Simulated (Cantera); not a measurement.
# Adiabatic ignition

An adiabatic, constant-volume homogeneous reactor starts with CH4 : C2H6 : C3H8 : O2 : N2 : H2O = 1 : 0.18 : 0.3 : 1.88 : 7.06 : 1.3 (molar parts), equivalence ratio 2.2, at 1175 K and 0.380 bar.

Model: GRI-Mech 3.0 (53 species, 325 reactions), integrated in Cantera. GRI-Mech 3.0 was tuned for natural gas; its chemistry of propane as a main component is partial and can be far from experiment.

```
t (s)     T (K)  P (bar)     x CH4  x C2H6  x C3H8    x CH2O    x H2O2
--------  -----  -------  --------  ------  ------  --------  --------
1.00e-6    1175    0.380    0.0853  0.0154  0.0256  9.23e-12    <1e-12
2.64e-6    1175    0.380    0.0853  0.0154  0.0256  6.79e-11  9.77e-12
6.96e-6    1175    0.380    0.0853  0.0154  0.0256  5.13e-10  1.51e-10
1.84e-5    1175    0.380    0.0853  0.0154  0.0256   4.28e-9   2.04e-9
4.84e-5    1175    0.380    0.0853  0.0154  0.0256   4.38e-8   2.15e-8
0.000128   1175    0.380    0.0853  0.0154  0.0256   5.61e-7   1.81e-7
0.000337   1175    0.380    0.0853  0.0153  0.0256   8.04e-6   1.26e-6
0.000890   1175    0.380    0.0853  0.0153  0.0254   8.32e-5   4.86e-6
0.00235    1176    0.381    0.0852  0.0151  0.0249  0.000385   8.01e-6
0.00619    1181    0.383    0.0846  0.0145  0.0230   0.00137   1.53e-5
0.0163     2340    0.930  5.68e-11  <1e-12  <1e-12   8.86e-9   2.01e-9
0.0431     2340    0.930  2.40e-11  <1e-12  <1e-12   8.81e-9   2.11e-9
0.114      2340    0.930  2.38e-11  <1e-12  <1e-12   8.81e-9   2.11e-9
0.300      2340    0.930  2.38e-11  <1e-12  <1e-12   8.81e-9   2.11e-9
```
x: mole fraction; the columns are a selection and need not sum to one.

The time of steepest temperature rise is 13.3 ms and the temperature at 0.300 s is 2340 K. The equilibrium temperature is 2340 K and the x(CH4) at 0.300 s comes out as 2.38e-11 (gas-phase equilibrium 2.70e-11). The x(C2H6) at 0.300 s is <1e-12 (gas-phase equilibrium <1e-12). The x(C3H8) at 0.300 s is <1e-12 (gas-phase equilibrium <1e-12).
